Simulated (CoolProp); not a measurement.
A simple Rankine cycle with R1234yf: condensing at 302.15 K, boiler at 2.14 MPa, turbine inlet 409 K, turbine efficiency 0.7, pump efficiency 0.6, no recuperator. Each further row changes one setting.

Values from CoolProp's reference Helmholtz-energy equation of state, Lemmon 2022.

```json
[
 {"case": "as stated", "thermal efficiency (%)": "6.6", "net work (kJ/kg)": "(withheld)", "heat in (kJ/kg)": "242", "turbine exit temperature (K)": "381.1", "volume ratio over the turbine": "2.91"},
 {"case": "condensing temperature 294.15 K", "thermal efficiency (%)": "7.8", "net work (kJ/kg)": "19.8", "heat in (kJ/kg)": "253", "turbine exit temperature (K)": "376.0", "volume ratio over the turbine": "3.64"},
 {"case": "boiler pressure 1.5 MPa", "thermal efficiency (%)": "4.6", "net work (kJ/kg)": "(withheld)", "heat in (kJ/kg)": "(withheld)", "turbine exit temperature (K)": "391.9", "volume ratio over the turbine": "1.99"},
 {"case": "turbine efficiency 0.6", "thermal efficiency (%)": "5.6", "net work (kJ/kg)": "(withheld)", "heat in (kJ/kg)": "242", "turbine exit temperature (K)": "(withheld)", "volume ratio over the turbine": "2.93"}
]
```

### Question
Complete the blanks.

### Answer

- as stated, net work (kJ/kg): 16.0
- boiler pressure 1.5 MPa, net work (kJ/kg): 11.4
- boiler pressure 1.5 MPa, heat in (kJ/kg): 249
- turbine efficiency 0.6, net work (kJ/kg): 13.4
- turbine efficiency 0.6, turbine exit temperature (K): 383.5
